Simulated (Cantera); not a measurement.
A perfectly stirred reactor is fed with C2H4 : O2 : N2 = 1 : 3.66 : 24.5 (molar parts), at 10.0 bar; it is adiabatic with a 525 K inlet, and is followed from long to short residence time, starting on the burning branch (τ in s: 0.035, 0.012, 0.0041, 0.0014, 0.00048, 0.00016, 5.6e-05, 1.9e-05, 6.5e-06).

Cantera simulation using GRI-Mech 3.0 (53 species, 325 reactions); the numbers are that mechanism's predictions, not measurements. GRI-Mech 3.0 was tuned for natural gas; its chemistry of ethylene as a main component is partial and can be far from experiment.

x: mole fraction; the columns are a selection and need not sum to one.

| τ (s) | T (K) | x C2H4 | x O2 | x HCO | x H2O | x CH4 | x CH3 |
|---|---|---|---|---|---|---|---|
| 0.035 | 1799 | 5.40e-6 | 0.0227 | 4.25e-9 | 0.0683 | 1.26e-7 | 2.10e-7 |
| 0.012 | 1795 | 1.11e-5 | 0.0229 | 1.30e-8 | 0.0682 | 2.43e-7 | 5.06e-7 |
| 0.0041 | 1788 | 2.23e-5 | 0.0233 | 4.14e-8 | 0.0679 | 4.99e-7 | 1.21e-6 |
| 0.0014 | 1774 | ___ | 0.0241 | ___ | 0.0675 | ___ | ___ |
| 0.00048 | 1746 | 8.91e-5 | 0.0257 | 4.58e-7 | 0.0668 | 3.58e-6 | 6.66e-6 |
| 0.00016 | 1690 | ___ | ___ | ___ | 0.0656 | ___ | ___ |
| 5.6e-5 | 525 | 0.0343 | 0.126 | <1e-12 | <1e-12 | <1e-12 | <1e-12 |
| 1.9e-5 | 525 | 0.0343 | 0.126 | <1e-12 | <1e-12 | <1e-12 | <1e-12 |
| 6.5e-6 | 525 | 0.0343 | 0.126 | <1e-12 | <1e-12 | <1e-12 | <1e-12 |

### Question
Some entries are withheld; supply them.

### Answer

- 0.0014, x C2H4: 4.41e-5
- 0.0014, x HCO: 1.36e-7
- 0.0014, x CH4: 1.20e-6
- 0.0014, x CH3: 2.84e-6
- 0.00016, x C2H4: 0.000208
- 0.00016, x O2: 0.0292
- 0.00016, x HCO: 1.61e-6
- 0.00016, x CH4: 1.50e-5
- 0.00016, x CH3: 1.70e-5
